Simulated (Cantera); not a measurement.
A Cantera script and what it prints.

```python
import numpy as np
import cantera as ct

gas_names = [...]  # 62 gases of nasa_gas.yaml made of F, H, N, O, S
cond_names = """
    H2O(s) H2O(L) H2SO4(L) S(cr1) S(cr2) S(L)
""".split()


# ... load() reads the species with a 1 bar reference pressure and builds the phases ...
atoms = {
    'SF6': {'S': 1, 'F': 6},
    'H2O': {'H': 2, 'O': 1},
    'N2': {'N': 2},
}
top_T = {}  # K; cautious upper limits of use, not melting points


# ... equilibrate(T, P, feed) seeds the gas with the atoms and calls Mixture.equilibrate('TP', solver="vcs", rtol=1e-11, max_steps=5000) ...
results = []
feed = {'SF6': 1, 'H2O': 2.7, 'N2': 0.74}  # mol
P = 28  # Pa
for T in [1423, 1473, 1523, 1573, 1623, 1673, 1723, 1773, 1823, 1873, 1923]:
    mix = equilibrate(T, P, feed)
    results.append((T, P, feed, dict(zip(mix.species_names, mix.species_moles))))
    x = sorted(zip(gas.X, gas.species_names), reverse=True)
    print(f"T = {T:g} K  P = {P:g} Pa  gas = {mix.phase_moles(0):.4g} mol")
    print("   x: " + "  ".join(f"{s} {v:.3e}" for v, s in x if v > 0.0001))
    print("   condensed (mol): " + ("  ".join(f"{mix.phase(i).name} {mix.phase_moles(i):.4g}"
          for i in range(1, mix.n_phases) if mix.phase_moles(i) > 1e-12) or "none"))
```

Output:

```
T = 1423 K  P = 28 Pa  gas = 8.034 mol
   x: HF 6.721e-01  SO2 1.207e-01  N2 9.204e-02  F 6.711e-02  O2 4.414e-02  SO2F2 2.473e-03  SOF2 1.303e-03  NO 1.289e-04
   condensed (mol): none
T = 1473 K  P = 28 Pa  gas = 8.076 mol
   x: HF 6.686e-01  SO2 1.228e-01  N2 9.154e-02  F 7.234e-02  O2 4.347e-02  SO2F2 4.917e-04  SOF2 4.796e-04  NO 1.659e-04
   condensed (mol): none
T = 1523 K  P = 28 Pa  gas = 8.087 mol
   x: HF 6.678e-01  SO2 1.234e-01  N2 9.140e-02  F 7.366e-02  O2 4.323e-02  NO 2.112e-04  SOF2 1.672e-04
   condensed (mol): none
T = 1573 K  P = 28 Pa  gas = 8.09 mol
   x: HF 6.675e-01  SO2 1.235e-01  N2 9.134e-02  F 7.400e-02  O2 4.311e-02  NO 2.653e-04  O 1.296e-04
   condensed (mol): none
T = 1623 K  P = 28 Pa  gas = 8.091 mol
   x: HF 6.674e-01  SO2 1.235e-01  N2 9.130e-02  F 7.410e-02  O2 4.302e-02  NO 3.287e-04  O 2.358e-04
   condensed (mol): none
T = 1673 K  P = 28 Pa  gas = 8.092 mol
   x: HF 6.673e-01  SO2 1.234e-01  N2 9.125e-02  F 7.412e-02  O2 4.292e-02  O 4.138e-04  NO 4.020e-04  SO 1.527e-04
   condensed (mol): none
T = 1723 K  P = 28 Pa  gas = 8.094 mol
   x: HF 6.672e-01  SO2 1.233e-01  N2 9.118e-02  F 7.412e-02  O2 4.279e-02  O 7.029e-04  NO 4.856e-04  SO 2.866e-04
   condensed (mol): none
T = 1773 K  P = 28 Pa  gas = 8.097 mol
   x: HF 6.669e-01  SO2 1.230e-01  N2 9.110e-02  F 7.410e-02  O2 4.262e-02  O 1.158e-03  NO 5.800e-04  SO 5.189e-04
   condensed (mol): none
T = 1823 K  P = 28 Pa  gas = 8.101 mol
   x: HF 6.666e-01  SO2 1.225e-01  N2 9.100e-02  F 7.407e-02  O2 4.239e-02  O 1.856e-03  SO 9.084e-04  NO 6.854e-04
   condensed (mol): none
T = 1873 K  P = 28 Pa  gas = 8.108 mol
   x: HF 6.660e-01  SO2 1.218e-01  N2 9.087e-02  F 7.401e-02  O2 4.209e-02  O 2.898e-03  SO 1.541e-03  NO 8.019e-04
   condensed (mol): none
T = 1923 K  P = 28 Pa  gas = 8.118 mol
   x: HF 6.651e-01  SO2 1.206e-01  N2 9.069e-02  F 7.393e-02  O2 4.172e-02  O 4.417e-03  SO 2.536e-03  NO 9.291e-04
   condensed (mol): none
```

These are equilibrium values from Cantera (NASA tables, ideal gas, pure condensed phases), not measurements of a reactor. The tables' values for SOF2 are old estimates; treat these amounts as uncertain.
